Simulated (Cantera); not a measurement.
Cantera run:

```python
import numpy as np
import cantera as ct

gas_names = """
    NO NO2
""".split()
cond_names = """
    TiO2(ru) TiO2(L) Ti(a) Ti(b) Ti(L)
""".split()


# ... load() reads the species with a 1 bar reference pressure and builds the phases ...
species = {s.name: s for s in load("nasa_gas.yaml", gas_names) + load("nasa_condensed.yaml", cond_names)}
# Each term lists the table entries of one substance; the one whose range holds T is used.
reactions = {
    '2 NO(g) + TiO2 = Ti + 2 NO2(g)':
        [(-2, ['NO']), (-1, ['TiO2(ru)', 'TiO2(L)']), (1, ['Ti(a)', 'Ti(b)', 'Ti(L)']), (2, ['NO2'])],
}


def pick(names, T):
    return next(species[n] for n in names if species[n].thermo.min_temp <= T <= species[n].thermo.max_temp)


results = []
for label, terms in reactions.items():
    print(label)
    print("     T/K   dH/kJ  dS/(J/K)   dG/kJ   log10 K")
    for T in [1823, 1923, 2023, 2123, 2223, 2323]:
        used = [(nu, pick(names, T)) for nu, names in terms]
        dH = sum(nu * s.thermo.h(T) for nu, s in used) / 1e6
        dS = sum(nu * s.thermo.s(T) for nu, s in used) / 1e3
        dG = dH - T * dS / 1e3
        logK = -dG * 1e6 / (ct.gas_constant * T * np.log(10))
        results.append((label, T, dH, dS, dG, logK, [s.name for _, s in used]))
        print(f"{T:8g} {dH:8.1f} {dS:8.1f} {dG:8.1f} {logK:8.2f}")
```

Result:

```
2 NO(g) + TiO2 = Ti + 2 NO2(g)
     T/K   dH/kJ  dS/(J/K)   dG/kJ   log10 K
    1823    824.9     26.8    776.1   -22.24
    1923    825.2     27.0    773.4   -21.01
    2023    840.8     34.9    770.1   -19.88
    2123    841.9     35.5    766.6   -18.86
    2223    774.1      3.7    766.0   -18.00
    2323    773.2      3.3    765.6   -17.22
```

Standard-state values (1 bar) from the NASA 1993 polynomials, evaluated with Cantera. Condensed species are held in their standard states even where they would react or evaporate.
